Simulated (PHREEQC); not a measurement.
0.017 g of hydrous ferric oxide (600 m²/g; 0.2 weak and 0.005 strong sites per Fe, Dzombak-Morel constants, diffuse double layer) in 1 kg of water with 0.005 mol/kgw of an inert sodium salt, at 25 °C; the pH is set by adding NaOH or the inert anion's acid. O2 is buffered at 0.21 atm. CO2 from the air is kept out. Nothing may precipitate in this run.

Base run: PHREEQC, ion-association model, wateq4f.dat. Each further column changes one thing. The table gives surface charge σ (C/m²).

```
pH       base  background salt from 0.005 to 0.0005 mol/kgw  oxide from 0.017 to 0.085 g/kgw  0.00011 mol/kgw NaAsO2 added
-----  ------  --------------------------------------------  -------------------------------  ----------------------------
4       0.182                                         0.096                            0.183                         0.080
5.33    0.069                                         0.028                            0.069                         0.031
6       0.037                                         0.014                            0.038                         0.019
6.67    0.019                                         0.006                            0.019                         0.011
8       0.001                                         0.000                            0.001                         0.001
9.33   -0.014                                        -0.005                           -0.014                        -0.011
10     -0.030                                        -0.012                           -0.030                        -0.025
10.67  -0.059                                        -0.029                           -0.059                        -0.054
12     -0.215                                        -0.198                           -0.215                        -0.213
```
